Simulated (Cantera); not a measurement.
Cantera run:

```python
import numpy as np
import cantera as ct

gas_names = """
    Cs N2 H2
""".split()
cond_names = """
    NH4CL(a) NH4CL(b) CsCL(a) CsCL(b) CsCL(L)
""".split()


# ... load() reads the species with a 1 bar reference pressure and builds the phases ...
species = {s.name: s for s in load("nasa_gas.yaml", gas_names) + load("nasa_condensed.yaml", cond_names)}
# Each term lists the table entries of one substance; the one whose range holds T is used.
reactions = {
    '2 Cs(g) + 2 NH4Cl = N2(g) + 4 H2(g) + 2 CsCl':
        [(-2, ['Cs']), (-2, ['NH4CL(a)', 'NH4CL(b)']), (1, ['N2']), (4, ['H2']), (2, ['CsCL(a)', 'CsCL(b)', 'CsCL(L)'])],
}


def pick(names, T):
    return next(species[n] for n in names if species[n].thermo.min_temp <= T <= species[n].thermo.max_temp)


results = []
for label, terms in reactions.items():
    print(label)
    print("     T/K   dH/kJ  dS/(J/K)   dG/kJ   log10 K")
    for T in [300, 450, 475, 500, 525, 550]:
        used = [(nu, pick(names, T)) for nu, names in terms]
        dH = sum(nu * s.thermo.h(T) for nu, s in used) / 1e6
        dS = sum(nu * s.thermo.s(T) for nu, s in used) / 1e3
        dG = dH - T * dS / 1e3
        logK = -dG * 1e6 / (ct.gas_constant * T * np.log(10))
        results.append((label, T, dH, dS, dG, logK, [s.name for _, s in used]))
        print(f"{T:8g} {dH:8.1f} {dS:8.1f} {dG:8.1f} {logK:8.2f}")
```

Result:

```
2 Cs(g) + 2 NH4Cl = N2(g) + 4 H2(g) + 2 CsCl
     T/K   dH/kJ  dS/(J/K)   dG/kJ   log10 K
     300   -409.5    375.8   -522.2    90.93
     450   -407.3    382.3   -579.3    67.24
     475   -414.5    366.5   -588.6    64.73
     500   -413.5    368.6   -597.8    62.45
     525   -412.6    370.3   -607.0    60.39
     550   -411.8    371.8   -616.3    58.53
```

Source: NASA polynomial tables (part measured, part estimated), evaluated in Cantera. Condensed species are held in their standard states even where they would react or evaporate.
